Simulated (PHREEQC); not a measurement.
Part of a PHREEQC output (ion-association model, phreeqc.dat) (species under 1e-09 mol/kgw left out):

```
Initial solution 1.

-----------------------------Solution composition------------------------------

	Elements           Molality       Moles

	B                 2.600e-06   2.600e-06
	Cl                8.400e-07   8.400e-07
	S(6)              1.300e-03   1.300e-03
	Zn                1.300e-03   1.300e-03

----------------------------Description of solution----------------------------

                                       pH  =   5.862      Charge balance
                                       pe  =   4.000
    Specific Conductance (µS/cm,  25°C)  = 274
                        Density (g/cm³)  =   0.99726
                               Volume (L)  =   1.00296
                        Activity of water  =   1.000
                 Ionic strength (mol/kgw)  =   4.519e-03
                       Mass of water (kg)  =   1.000e+00
                 Total alkalinity (eq/kg)  =  -8.400e-07
                       Temperature (°C)  =  25.00
                  Electrical balance (eq)  =   8.124e-15
 Percent error, 100*(Cat-|An|)/(Cat+|An|)  =   0.00
                               Iterations  =   5
                                  Total H  = 1.110124e+02
                                  Total O  = 5.551143e+01

----------------------------Distribution of species----------------------------

                                               Log       Log       Log    mole V
   Species          Molality    Activity  Molality  Activity     Gamma  cm³/mol

   H+              1.467e-06   1.374e-06    -5.833    -5.862    -0.029      0.00
   OH-             7.927e-09   7.367e-09    -8.101    -8.133    -0.032     -4.07
   H2O             5.551e+01   1.000e+00     1.744    -0.000     0.000     18.07
B             2.600e-06
   H3BO3           2.599e-06   2.602e-06    -5.585    -5.585     0.000     39.23
   H2BO3-          1.171e-09   1.090e-09    -8.931    -8.963    -0.031     (0)
Cl            8.400e-07
   Cl-             8.381e-07   7.791e-07    -6.077    -6.108    -0.032     18.11
   ZnCl+           1.916e-09   1.781e-09    -8.718    -8.749    -0.032    -13.89
S(6)          1.300e-03
   SO4-2           1.128e-03   8.484e-04    -2.948    -3.071    -0.124     14.65
   ZnSO4           1.688e-04   1.690e-04    -3.773    -3.772     0.000     21.71
   Zn(SO4)2-2      1.556e-06   1.165e-06    -5.808    -5.934    -0.126    -12.98
   HSO4-           1.218e-07   1.133e-07    -6.914    -6.946    -0.031     40.31
Zn            1.300e-03
   Zn+2            1.129e-03   8.495e-04    -2.947    -3.071    -0.124    -25.25
   ZnSO4           1.688e-04   1.690e-04    -3.773    -3.772     0.000     21.71
   Zn(SO4)2-2      1.556e-06   1.165e-06    -5.808    -5.934    -0.126    -12.98
   ZnOH+           7.288e-07   6.779e-07    -6.137    -6.169    -0.031     (0)
   Zn(OH)2         5.659e-09   5.665e-09    -8.247    -8.247     0.000     (0)
   ZnCl+           1.916e-09   1.781e-09    -8.718    -8.749    -0.032    -13.89

------------------------------Saturation indices-------------------------------

  Phase               SI** log IAP   log K(298 K,   1 atm)

  H2(g)           -19.77    -22.87   -3.10  H2
  H2O(g)           -1.50     -0.00    1.50  H2O
  O2(g)           -43.74    -46.63   -2.89  O2
  Zn(OH)2(e)       -2.85      8.65   11.50  Zn(OH)2

**For a gas, SI = log10(fugacity). Fugacity = pressure * phi / 1 atm.
  For ideal gases, phi = 1.
```

What share of the Zn does its main species hold, and what mean charge does dissolved Zn carry?

Zn+2 holds 87 % of the Zn; over all its species the charge per Zn is 1.73.

Precipitation was switched off in this run. Rows of some solids may be left out of the saturation table. The pe isn't typed and stays at its default of 4, so the indices of metals, sulfur and redox gases mean little.
